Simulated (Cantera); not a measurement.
Input (Python, Cantera) and output of one run.

```python
import numpy as np
import cantera as ct

gas_names = """
    NH3 OH NO
""".split()
cond_names = """
    HgO(s) Hg(cr) Hg(L)
""".split()


def load(file, names, dense=False):
    # The tables refer to 1 bar. Condensed volumes are neglected.
    table = {s.name: s for s in ct.Species.list_from_file(file)}
    out = []
    for n in names:
        d = dict(table[n].input_data)
        d["thermo"] = dict(d["thermo"], **{"reference-pressure": 1e5})
        if dense:
            d["equation-of-state"] = {"model": "constant-volume", "density": "1e6 g/cm^3"}
        out.append(ct.Species.from_dict(d))
    return out


species = {s.name: s for s in load("nasa_gas.yaml", gas_names) + load("nasa_condensed.yaml", cond_names)}
# Each term lists the table entries of one substance; the one whose range holds T is used.
reactions = {
    'NH3(g) + 4 HgO = 4 Hg + 3 OH(g) + NO(g)':
        [(-1, ['NH3']), (-4, ['HgO(s)']), (4, ['Hg(cr)', 'Hg(L)']), (3, ['OH']), (1, ['NO'])],
}


def pick(names, T):
    return next(species[n] for n in names if species[n].thermo.min_temp <= T <= species[n].thermo.max_temp)


results = []
for label, terms in reactions.items():
    print(label)
    print("     T/K   dH/kJ  dS/(J/K)   dG/kJ   log10 K")
    for T in [398, 448, 498, 548, 598, 648, 698, 748, 798]:
        used = [(nu, pick(names, T)) for nu, names in terms]
        dH = sum(nu * s.thermo.h(T) for nu, s in used) / 1e6
        dS = sum(nu * s.thermo.s(T) for nu, s in used) / 1e3
        dG = dH - T * dS / 1e3
        logK = -dG * 1e6 / (ct.gas_constant * T * np.log(10))
        results.append((label, T, dH, dS, dG, logK, [s.name for _, s in used]))
        print(f"{T:8g} {dH:8.1f} {dS:8.1f} {dG:8.1f} {logK:8.2f}")
```

It prints:

```
NH3(g) + 4 HgO = 4 Hg + 3 OH(g) + NO(g)
     T/K   dH/kJ  dS/(J/K)   dG/kJ   log10 K
     398    619.2    594.6    382.5   -50.20
     448    618.8    593.7    352.8   -41.14
     498    618.0    592.0    323.2   -33.90
     548    616.8    589.7    293.6   -27.99
     598    615.2    587.0    264.2   -23.08
     648    613.5    584.1    234.9   -18.94
     698    611.4    581.1    205.8   -15.40
     748    609.2    578.1    176.8   -12.35
     798    606.9    575.0    148.0    -9.69
```

Source: NASA polynomial tables (part measured, part estimated), evaluated in Cantera. Condensed species are held in their standard states even where they would react or evaporate.
